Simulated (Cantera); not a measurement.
Input: 1 mol CO, 0.82 mol NH3, 29 mol H2, equilibrated at 4800 Pa.

These are equilibrium values from Cantera (NASA tables, ideal gas, pure condensed phases), not measurements of a reactor. Candidate condensed phases: C, C6H6, C7H8, C8H18, H2O; 136 gas species. The numbers say what is thermodynamically allowed, not how fast it happens.

x: gas mole fraction; nothing condenses.

| T (K) | x H2 | x H | x CO | x N2 | x CH4 |
|---|---|---|---|---|---|
| 973 | 0.953 | 4.82e-9 | 0.0294 | 0.0130 | 0.00222 |
| 1173 | 0.955 | 5.26e-7 | 0.0314 | 0.0130 | 0.000211 |
| 1373 | 0.955 | … | 0.0316 | 0.0130 | … |
| 1573 | 0.955 | … | 0.0316 | 0.0130 | … |
| 1773 | 0.954 | 0.00127 | 0.0316 | 0.0129 | 9.87e-7 |
| 1973 | 0.950 | 0.00600 | 0.0315 | 0.0129 | 2.16e-7 |
| 2173 | 0.935 | 0.0213 | 0.0313 | 0.0128 | 6.06e-8 |
| 2373 | 0.896 | 0.0604 | 0.0306 | 0.0126 | 1.99e-8 |
| 2573 | 0.817 | 0.142 | 0.0294 | 0.0120 | 6.86e-9 |

Question: Some entries are withheld; supply them.

Answer: 
- 1373, x H: 1.49e-5
- 1373, x CH4: 3.55e-5
- 1573, x H: 0.000181
- 1573, x CH4: 5.93e-6
